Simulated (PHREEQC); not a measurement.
0.022 mol of Quartz (SiO2) reacts with 1 kg of water at 25 °C by the database's rate law, with 45 m² per mol, salt factor 1. Oxygen alone is held at its pressure in air (log pO2 = -0.68). CO2 from the air is kept out. Nothing may precipitate in this run.

Base run: PHREEQC, ion-association model, phreeqc.dat. Each further column changes one thing. The table gives dissolved Si (mol/kgw).

```csv
time (s),base,surface area ten times larger,temperature from 25 to 40 °C
50000,1.01e-9,1.01e-8,5.72e-9
126000,2.53e-9,2.53e-8,1.44e-8
315000,6.34e-9,6.33e-8,3.61e-8
792000,1.59e-8,1.59e-7,9.06e-8
3150000,6.33e-8,6.31e-7,3.60e-7
7920000,1.59e-7,1.58e-6,9.04e-7
1.99e7,3.99e-7,3.92e-6,2.26e-6
5.00e7,1.00e-6,9.58e-6,5.63e-6
```

 Constants without temperature data keep their 25 °C values here.
